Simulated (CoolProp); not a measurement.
n-dodecane at 465.56 K and 7.02 MPa is throttled through a valve to 3.68 MPa with no heat exchange. Each further row changes one setting.

Model: reference Helmholtz-energy equation of state, Lemmon 2004, in CoolProp. It is a short technical equation, of lower accuracy than the large ones.

| case | temperature change (K) | final density (kg/m³) |
|---|---|---|
| as stated | … | … |
| outlet pressure 1.1 MPa | … | … |
| outlet pressure 4.78 MPa | … | … |

What belongs in the gaps?


- as stated, temperature change (K): +0.8
- as stated, final density (kg/m³): 623
- outlet pressure 1.1 MPa, temperature change (K): +1.3
- outlet pressure 1.1 MPa, final density (kg/m³): 617
- outlet pressure 4.78 MPa, temperature change (K): +0.5
- outlet pressure 4.78 MPa, final density (kg/m³): 625
